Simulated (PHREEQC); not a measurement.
Polishing slurry liquid: an equilibrium model

Solution (25 °C): 0.12 mol K2CO3 and 0.01 mol KH2PO4 per kg of water. Closed to the air; pH follows from the charge balance.

Model: ion-association model, phreeqc.dat, run in PHREEQC.

Each row changes one thing in this solution. No solid was allowed to form.

```tsv
case	pH	ionic strength (mol/kgw)	HPO4-2 (mol/kgw)	KHPO4- (mol/kgw)	H2PO4- (mol/kgw)
as made	10.80	0.369	0.00738	0.000806	6.29e-7
K2CO3 from 0.12 to 0.18 mol/kgw	10.91	0.549	0.00647	0.000898	…
K2CO3 replaced by KOH at the same molality	12.86	0.159	…	…	5.31e-10
K2CO3 replaced by K2HPO4 at the same molality	7.78	0.347	0.108	0.0116	0.0100
K2CO3 left out	4.73	0.0101	4.46e-5	5.78e-7	0.00993
K2CO3 from 0.12 to 0.108 mol/kgw	10.78	0.333	0.00759	0.000780	7.14e-7
0.15 mol/kgw NaCl added	10.65	0.447	…	0.000754	8.63e-7
```

Task: What belongs in the gaps?

Result: 
- K2CO3 from 0.12 to 0.18 mol/kgw, H2PO4- (mol/kgw): 3.84e-7
- K2CO3 replaced by KOH at the same molality, HPO4-2 (mol/kgw): 0.000562
- K2CO3 replaced by KOH at the same molality, KHPO4- (mol/kgw): 4.41e-5
- 0.15 mol/kgw NaCl added, HPO4-2 (mol/kgw): 0.00743
